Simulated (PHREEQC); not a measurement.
Consider water at 25 °C with 13 mmol/kgw H2S and 6.1 mmol/kgw NaAsO2. Closed to the air; pH follows from the charge balance.

Equilibrium calculation in PHREEQC: ion-association model, wateq4f.dat.

No solid was allowed to form.

Order these S species by the share of S that they hold, largest first: As3S4(HS)2-, HS-, AsS(OH)(HS)-, H2S.

AsS(OH)(HS)- (80 %), As3S4(HS)2- (14 %), HS- (4.7 %), H2S (1.5 %)

The pH is 7.40 and the ionic strength 0.00610 mol/kgw. Examples of supersaturated solids here: Orpiment (slow to form). Others may be too. The polysulfide entries of wateq4f.dat were taken out for this run.
